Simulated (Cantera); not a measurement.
## Reactions in the system N-Nb-O

Standard-state values (1 bar) from the NASA 1993 polynomials, evaluated with Cantera. Values are per mole of reaction as written; species without (g) are pure solids or liquids, kept so even where they would boil at 1 bar. NbO: taken at fixed stoichiometry.

Nb + 2 NO(g) = NbO + N2O(g)

```csv
T (K),ΔH° (kJ),ΔS° (J/K),ΔG° (kJ),log10 K
600,-519.8,-190.6,-405.5,35.30
650,-519.5,-190.0,-396.0,31.82
700,-519.1,-189.4,-386.5,28.84
750,-518.6,-188.8,-377.0,26.26
800,-518.2,-188.2,-367.6,24.00
850,-517.7,-187.7,-358.2,22.01
```
